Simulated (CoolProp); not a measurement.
A single-stage vapour-compression cycle with the fluid: evaporating at 216.15 K (dew point), condensing at 247.15 K (bubble point), superheat 5 K, subcooling 8 K, compressor efficiency 0.6, no pressure losses. The same conditions are run with several fluids, on thermodynamics alone (safety and materials aside).

Computed with CoolProp (reference Helmholtz-energy equation of state of each fluid (R115: Lemmon 2016; vinyl chloride: Thol 2022; hydrogen chloride: Thol 2018; R1234yf: Lemmon 2022; isobutane: Bücker 2006; carbonyl sulfide: Lemmon 2006)).

Task: Rank R115, vinyl chloride, hydrogen chloride, R1234yf, isobutane, carbonyl sulfide by cooling COP, highest first.

Result: isobutane (3.95), R1234yf (3.93), R115 (3.90), vinyl chloride (3.80), carbonyl sulfide (3.78), hydrogen chloride (3.61)

```csv
fluid,pressure ratio,discharge temperature (K),refrigerating effect (kJ/kg),volumetric capacity (kJ/m³)
R115,4.16,268.9,114,413
vinyl chloride,5.31,337.0,359,139
hydrogen chloride,3.09,350.2,376,3170
R1234yf,4.68,278.0,171,271
isobutane,5.01,284.8,361,128
carbonyl sulfide,3.77,336.5,289,704
```
